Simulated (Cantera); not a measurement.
Charge: 1 mol FeS2, a varied amount of H2, at 0.0975 Torr.

Method: chemical equilibrium by Gibbs-energy minimisation in Cantera with the NASA 1993 tables (ideal gas, pure condensed phases). Candidate condensed phases: Fe, FeS, FeS2, S; 8 gas species. Metal and sulfide melt together well below either melting point, which pure phases cannot show. Mutual solubility and eutectic melting of coexisting phases are not modelled. FeS: taken at fixed stoichiometry. Kinetics and transport are ignored.

**Question.** What condenses at these points (T in K, n(H2) in mol): (1700, 570); (1000, 1000); (1700, 1000); (1300, 570); (1100, 240); (900, 240); (1900, 430)?

**Answer.** 
```tsv
T (K)	n(H2) in mol	condensed phases	Fe condensed (%)
1700	570	gas only	0.0
1000	1000	Fe + FeS	100.0
1700	1000	gas only	0.0
1300	570	Fe	99.5
1100	240	FeS	100.0
900	240	FeS	100.0
1900	430	gas only	0.0
```
